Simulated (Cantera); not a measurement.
Cantera with NASA thermochemical tables; ideal gases at 1 bar, condensed phases pure. Values are per mole of reaction as written; species without (g) are pure solids or liquids, kept so even where they would boil at 1 bar. TiO: taken at fixed stoichiometry.

TiO + N2O(g) = TiO2 + N2(g)

```json
[
 {"T (K)": "1450", "ΔH° (kJ)": "-492.8", "ΔS° (J/K)": "-18.8", "ΔG° (kJ)": "-465.5", "log10 K": "16.77", "condensed phases": "TiO(s), TiO2(rutile)"},
 {"T (K)": "1600", "ΔH° (kJ)": "-495.1", "ΔS° (J/K)": "-20.3", "ΔG° (kJ)": "-462.6", "log10 K": "15.10", "condensed phases": "TiO(s), TiO2(rutile)"},
 {"T (K)": "1750", "ΔH° (kJ)": "-497.9", "ΔS° (J/K)": "-21.9", "ΔG° (kJ)": "-459.4", "log10 K": "13.71", "condensed phases": "TiO(s), TiO2(rutile)"},
 {"T (K)": "1900", "ΔH° (kJ)": "-501.0", "ΔS° (J/K)": "-23.6", "ΔG° (kJ)": "-456.0", "log10 K": "12.54", "condensed phases": "TiO(s), TiO2(rutile)"},
 {"T (K)": "2050", "ΔH° (kJ)": "(withheld)", "ΔS° (J/K)": "(withheld)", "ΔG° (kJ)": "(withheld)", "log10 K": "(withheld)", "condensed phases": "TiO(l), TiO2(rutile)"},
 {"T (K)": "2200", "ΔH° (kJ)": "-479.5", "ΔS° (J/K)": "-14.8", "ΔG° (kJ)": "-447.1", "log10 K": "10.61", "condensed phases": "TiO(l), TiO2(l)"},
 {"T (K)": "2350", "ΔH° (kJ)": "(withheld)", "ΔS° (J/K)": "(withheld)", "ΔG° (kJ)": "(withheld)", "log10 K": "(withheld)", "condensed phases": "TiO(l), TiO2(l)"},
 {"T (K)": "2500", "ΔH° (kJ)": "-477.2", "ΔS° (J/K)": "-13.8", "ΔG° (kJ)": "-442.8", "log10 K": "9.25", "condensed phases": "TiO(l), TiO2(l)"},
 {"T (K)": "2650", "ΔH° (kJ)": "-476.0", "ΔS° (J/K)": "-13.3", "ΔG° (kJ)": "-440.8", "log10 K": "8.69", "condensed phases": "TiO(l), TiO2(l)"},
 {"T (K)": "2800", "ΔH° (kJ)": "-474.9", "ΔS° (J/K)": "-12.9", "ΔG° (kJ)": "-438.8", "log10 K": "8.19", "condensed phases": "TiO(l), TiO2(l)"},
 {"T (K)": "2950", "ΔH° (kJ)": "-473.8", "ΔS° (J/K)": "-12.5", "ΔG° (kJ)": "-436.9", "log10 K": "7.74", "condensed phases": "TiO(l), TiO2(l)"}
]
```

### Question
What belongs in the gaps?

### Answer

- 2050, ΔH° (kJ): -546.0
- 2050, ΔS° (J/K): -45.9
- 2050, ΔG° (kJ): -451.8
- 2050, log10 K: 11.51
- 2350, ΔH° (kJ): -478.3
- 2350, ΔS° (J/K): -14.2
- 2350, ΔG° (kJ): -444.9
- 2350, log10 K: 9.89
